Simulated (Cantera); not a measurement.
Predominance diagram of Fe at 925 K against the partial pressures of O₂ and S₂ (log10, bar). Source: NASA polynomial tables (part measured, part estimated), evaluated in Cantera. Candidates: Fe(α), FeO(s), FeS(s), FeSO₄(s), FeS₂(s), Fe₂O₃(s), Fe₂(SO₄)₃(s), Fe₃O₄(s). Only these pure phases compete in this equilibrium. FeO, FeS: taken at fixed stoichiometry.

Problem. Which phase is stable at these pairs, and which metal-bearing vapour leads over it? (-29.4, -1.1); (-13.9, -19.8); (-15.5, -11.5); (-13.9, -24); (-32.5, -1.1); (-32.5, -7.3); (-18.5, -15.7)

Solution. 
```json
[
 {"log p(O₂)": "-29.4", "log p(S₂)": "-1.1", "phase": "FeS₂(s)", "chief vapour": "Fe", "log p (bar)": "-21.0"},
 {"log p(O₂)": "-13.9", "log p(S₂)": "-19.8", "phase": "Fe₃O₄(s)", "chief vapour": "FeO", "log p (bar)": "-21.6"},
 {"log p(O₂)": "-15.5", "log p(S₂)": "-11.5", "phase": "Fe₃O₄(s)", "chief vapour": "Fe", "log p (bar)": "-20.6"},
 {"log p(O₂)": "-13.9", "log p(S₂)": "-24", "phase": "Fe₃O₄(s)", "chief vapour": "FeO", "log p (bar)": "-21.6"},
 {"log p(O₂)": "-32.5", "log p(S₂)": "-1.1", "phase": "FeS₂(s)", "chief vapour": "Fe", "log p (bar)": "-21.0"},
 {"log p(O₂)": "-32.5", "log p(S₂)": "-7.3", "phase": "FeS(s)", "chief vapour": "Fe", "log p (bar)": "-17.7"},
 {"log p(O₂)": "-18.5", "log p(S₂)": "-15.7", "phase": "Fe₃O₄(s)", "chief vapour": "Fe", "log p (bar)": "-18.6"}
]
```
